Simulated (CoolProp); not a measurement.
The fluid at 458.11 K and 0.408 MPa is throttled through a valve to 0.149 MPa with no heat exchange. The same conditions are run with several fluids, on thermodynamics alone (safety and materials aside).

Values from CoolProp's reference Helmholtz-energy equation of state of each fluid (R114: Platzer 1990; dry air: Lemmon 2000; R143a: Lemmon and Jacobsen 2000; diethyl ether: Thol 2014; isobutane: Bücker 2006). The equations of Platzer and Polt are older, rougher fits. Blends and air are pseudo-pure fits.

```tsv
fluid	temperature change (K)	final density (kg/m³)
R114	-1.9	6.79
dry air	-0.2	1.13
R143a	-1.4	3.32
diethyl ether	-2.3	2.96
isobutane	-1.5	2.30
```
